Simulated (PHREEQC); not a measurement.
0.017 mol of Quartz (SiO2) reacts with 1 kg of water at 10 °C by the database's rate law, with 9.4 m² per mol, salt factor 1. O2 is buffered at 0.21 atm. The system is closed to CO2. Nothing may precipitate in this run.

Base run: PHREEQC, ion-association model, phreeqc.dat. Each further column changes one thing. The table gives dissolved Si (mol/kgw).

| time (s) | base | surface area ten times larger | temperature from 10 to 25 °C |
|---|---|---|---|
| 1.88e7 | 8.90e-9 | 8.88e-8 | 6.08e-8 |
| 3.75e7 | 1.78e-8 | 1.78e-7 | 1.22e-7 |
| 5.62e7 | 2.67e-8 | 2.66e-7 | 1.82e-7 |
| 7.50e7 | 3.56e-8 | 3.55e-7 | 2.43e-7 |
| 1.12e8 | 5.34e-8 | 5.31e-7 | 3.65e-7 |
| 1.31e8 | 6.22e-8 | 6.19e-7 | 4.25e-7 |
| 1.50e8 | 7.11e-8 | 7.07e-7 | 4.86e-7 |
| 1.69e8 | 8.01e-8 | 7.95e-7 | 5.46e-7 |
| 1.88e8 | 8.89e-8 | 8.83e-7 | 6.07e-7 |
| 2.06e8 | 9.78e-8 | 9.70e-7 | 6.67e-7 |
| 2.44e8 | 1.16e-7 | 1.15e-6 | 7.88e-7 |
| 2.62e8 | 1.24e-7 | 1.23e-6 | 8.49e-7 |
| 2.81e8 | 1.33e-7 | 1.32e-6 | 9.09e-7 |
| 3.00e8 | 1.42e-7 | 1.41e-6 | 9.69e-7 |

Constants without temperature data keep their 25 °C values here.
